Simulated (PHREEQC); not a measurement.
Predominance of Fe at 25 °C: total Fe 1e-06 mol/kgw, in an inert sodium salt; pH is set by adding NaOH or an inert acid, and the ionic strength runs from 0.10 to 0.42 mol/kgw over the map. No CO2 enters from the air. The second axis is log10 of total P in mol/kgw; Fe is present as Fe(3), under 0.21 atm of O2. Only these solids could form: Hematite, Strengite.  Each point names the form that holds most of the Fe.

Equilibrium calculation in PHREEQC: ion-association model, wateq4f.dat.

```
log total P | pH from 1 to 9 in steps of 0.5
  -1.2 | bbbbdaaaaaaaaaaaa
  -1.7 | bbbbaaaaaaaaaaaaa
  -2.2 | bbbbaaaaaaaaaaaaa
  -2.7 | bbbaaaaaaaaaaaaaa
  -3.2 | bbbaaaaaaaaaaaaaa
  -3.7 | bbbaaaaaaaaaaaaaa
  -4.2 | cbaaaaaaaaaaaaaaa
  -4.7 | ccaaaaaaaaaaaaaaa
  -5.2 | ccaaaaaaaaaaaaaaa
  -5.7 | ccaaaaaaaaaaaaaaa
  -6.2 | ccaaaaaaaaaaaaaaa
  -6.7 | ccaaaaaaaaaaaaaaa
  -7.2 | ccaaaaaaaaaaaaaaa
```

Key: a = Hematite (solid), b = FeH2PO4+2, c = Fe+3, d = Strengite (solid).

Phases and species missing from the database can't appear, and slow reactions may keep a real system off this map. H3PO4, which wateq4f.dat lacks, is added to it with the constant of phreeqc.dat.
